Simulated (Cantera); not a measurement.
Equilibrium for sublimation and decomposition of ceramics: TiC + N2

Input: 1 mol TiC, 0.48 mol N2, at 101000 Pa.

Equilibrium computed with Cantera from the NASA thermochemical tables; the gas is ideal and each condensed phase is pure. Candidate condensed phases: C, Ti, TiC, TiN; 26 gas species. Ions and electrons are included (thermal ionisation). TiC: taken at fixed stoichiometry. The numbers say what is thermodynamically allowed, not how fast it happens.

```
T (°C)  log p N2  log p Ti  log p C  log p C3  log p CN  log p C2  log p N  log p Ti+  log p e-  n TiC(s)  n TiC(l)
------  --------  --------  -------  --------  --------  --------  -------  ---------  --------  --------  --------
1727        0.01     -8.90   -10.74    -11.22     -6.47      <-11    -9.04     -11.43      <-11     1.000         0
1977        0.01     -6.62    -9.07    -10.09     -5.62    -10.51    -7.65      -9.41     -9.96     1.000         0
2227        0.01     -4.84    -7.71     -9.09     -4.91     -9.19    -6.53      -7.78     -8.16     1.000         0
2477        0.01     -3.83    -6.15     -6.97     -3.90     -7.25    -5.62      -6.53     -7.05     1.000         0
2727        0.00     -2.98    -4.87     -5.23     -3.06     -5.65    -4.85      -5.48     -6.11     1.000         0
2977        0.00     -2.25    -3.80     -3.81     -2.37     -4.33    -4.21      -4.59     -5.30     0.997         0
3227       -0.01     -1.64    -2.95     -2.79     -1.84     -3.32    -3.66      -3.86     -4.59         0     0.989
3477       -0.06     -1.08    -2.24     -2.00     -1.44     -2.52    -3.20      -3.24     -3.93         0     0.955
3727       -0.23     -0.58    -1.64     -1.37     -1.16     -1.85    -2.86      -2.71     -3.32         0     0.801
3977       -0.68     -0.29    -1.18     -1.03     -1.15     -1.40    -2.72      -2.37     -2.80         0         0
4227       -0.71     -0.31    -0.93     -1.19     -1.10     -1.32    -2.40      -2.20     -2.48         0         0
4477       -0.74     -0.34    -0.74     -1.45     -1.10     -1.32    -2.12      -2.05     -2.21         0         0
4727       -0.77     -0.36    -0.61     -1.81     -1.14     -1.40    -1.86      -1.89     -1.98         0         0
```
log p: log10 of the partial pressure in bar; n: condensed amount in mol.

From 1727 °C to 2977 °C the condensed part is TiC(s). From 3227 °C to 3727 °C the condensed part is TiC(l). From 3977 °C to 4727 °C nothing is condensed.
